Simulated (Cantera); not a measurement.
An isothermal, constant-pressure homogeneous reactor starts with C2H6 : O2 : N2 = 0.0051 : 0.0084 : 1 (molar parts), equivalence ratio 2.1, at 1548 K and 14.0 bar.

Detailed kinetics in Cantera: GRI-Mech 3.0 (53 species, 325 reactions). The pressure lies above the range GRI-Mech 3.0 was tuned for (to about 10 atm).

One state of this run: x C2H6 = 2.02e-7; x O2 = 8.26e-12; x N2O = <1e-12; x CO = 0.00601; x NO = 1.61e-8; x C2H2 = 0.000782; x CH4 = 0.000612. x: mole fraction; the columns are a selection and need not sum to one.

Question: Which value of t (s) does it belong to?
A) 0.00985
B) 0.691
C) 0.239
D) 0.00340

Answer: C, 0.239
